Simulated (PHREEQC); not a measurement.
Predominance of Ag at 25 °C: total Ag 4e-06 mol/kgw, in an inert sodium salt; pH is set by adding NaOH or an inert acid, and the ionic strength runs from 0.0010 to 0.14 mol/kgw over the map. No CO2 enters from the air. The second axis is pe, inside the stability field of water, with full redox equilibrium. The run lets Ag2O, AgMetal precipitate or redissolve, and no other solid.  Each point names the form that holds most of the Ag.

Model: ion-association model, wateq4f.dat, run in PHREEQC.

Problem. Which form predominates at each of these points? (1) pH 3, pe 9 (Eh 0.53 V); (2) pH 4, pe 3 (Eh 0.18 V); (3) pH 3, pe 10 (Eh 0.59 V); (4) pH 5, pe 4 (Eh 0.24 V).

Solution. (1) Ag+; (2) AgMetal (solid); (3) Ag+; (4) AgMetal (solid).

Phases and species missing from the database can't appear, and slow reactions may keep a real system off this map.
